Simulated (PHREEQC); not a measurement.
0.39 g of hydrous ferric oxide (600 m²/g; 0.2 weak and 0.005 strong sites per Fe, Dzombak-Morel constants, diffuse double layer) in 1 kg of water with 0.01 mol/kgw of an inert sodium salt and 0.00063 mol/kgw MnCl2 and 1.6e-05 mol/kgw H3BO3, at 25 °C; the pH is set by adding NaOH or the inert anion's acid. The system is closed to oxygen. CO2 from the air is kept out. Precipitation was switched off in this run.

Base run: PHREEQC, ion-association model, wateq4f.dat. Each further column changes one thing. The table gives Mn sorbed (%).

```
pH   base  no electrostatic term (-no_edl)  background salt from 0.01 to 0.001 mol/kgw  oxide from 0.39 to 2 g/kgw  0.00051 mol/kgw NaAsO2 added
---  ----  -------------------------------  ------------------------------------------  --------------------------  ----------------------------
3     0.0                              0.0                                         0.0                         0.0                           0.0
4     0.0                              0.0                                         0.0                         0.0                           0.0
5.5   0.6                              1.6                                         0.6                         3.2                           0.9
6.5   4.5                             10.2                                         4.6                        21.8                           4.0
7.5  29.0                             66.8                                        29.5                        81.5                          16.0
8.5  61.8                             93.6                                        61.5                        99.7                          32.8
10   72.9                             97.6                                        71.9                       100.0                          68.1
11   72.8                             94.9                                        72.1                       100.0                          74.6
```

In at least one series the solution becomes supersaturated in solids that the run did not let form, among them Pyrochroite. The oxide is taken as insoluble; below pH 4 it would dissolve.
